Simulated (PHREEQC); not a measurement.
Consider water at 25 °C with 2.9 mol KOH and 0.023 mol Na2B4O7 per kg of water. It is in equilibrium with CO2 at log p = -3.4 (atm). Otherwise closed; pH follows from the charge balance.

All values are PHREEQC results (Pitzer model, pitzer.dat), not measurements.

Each row changes one thing in this solution. No solid was allowed to form.

```csv
case,pH,ionic strength (mol/kgw),CO3-2 (mol/kgw),HCO3- (mol/kgw),B(OH)4- (mol/kgw),B(OH)3 (mol/kgw),SI of Nahcolite (NaHCO3),"SI of Boric_acid,s (B(OH)3)"
as made,10.38,4.23,1.29,0.289,0.0824,0.00756,-2.29,-2.45
KOH from 2.9 to 5.8 mol/kgw,10.64,8.46,2.62,0.533,0.0784,0.0107,-2.20,-2.65
KOH left out,9.01,0.0475,[?],0.00668,0.0326,0.0451,-3.23,-1.32
Na2B4O7 from 0.023 to 0.0115 mol/kgw,10.39,4.22,1.29,0.290,0.0420,0.00382,-2.58,-2.74
KOH replaced by K2CO3 at the same molality,10.64,8.46,2.62,0.533,0.0784,0.0107,-2.20,-2.65
diluted 2-fold with water,[?],2.09,[?],0.189,0.0422,0.00364,[?],-2.59
```

### Question
What belongs in the gaps?

### Answer

- KOH left out, CO3-2 (mol/kgw): 0.000682
- diluted 2-fold with water, pH: 10.22
- diluted 2-fold with water, CO3-2 (mol/kgw): 0.621
- diluted 2-fold with water, SI of Nahcolite (NaHCO3): -2.61

In brines, pH and single-ion activities rest on the MacInnes convention.
